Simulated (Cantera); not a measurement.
Mixture: C₂H₄ : O₂ : N₂ = 1 : 1.43 : 6 (molar parts), equivalence ratio 2.1, at 5.00 bar, adiabatic and at constant volume. Ignition delay is the time to a rise of 400 K.

Computed with Cantera and GRI-Mech 3.0 (53 species, 325 reactions). GRI-Mech 3.0 was tuned for natural gas; its chemistry of ethylene as a main component is partial and can be far from experiment. Where the delays flatten at high temperature, the 400 K rule measures the pace of heat release, not the induction time.

Task: What does this change do: pressure from 5.00 bar to 9.70 bar?

Result: 
```
quantity                                               before      after
--------------------------------------------------  ---------  ---------
delay at 1225 K                                      0.447 ms   0.516 ms
delay at 1375 K                                       22.6 µs    21.8 µs
delay at 1525 K                                       6.24 µs    4.04 µs
delay at 1675 K                                       3.21 µs    1.84 µs
delay at 1825 K                                       2.04 µs    1.12 µs
apparent activation energy between 1750 and 1900 K  73 kJ/mol  79 kJ/mol
```

Task: What does this change do: pressure from 5.00 bar to 0.420 bar?

Result: 
```tsv
quantity	before	after
delay at 1225 K	0.447 ms	0.404 ms
delay at 1375 K	22.6 µs	0.110 ms
delay at 1525 K	6.24 µs	54.2 µs
delay at 1675 K	3.21 µs	32.8 µs
delay at 1825 K	2.04 µs	22.1 µs
apparent activation energy between 1750 and 1900 K	73 kJ/mol	66 kJ/mol
```
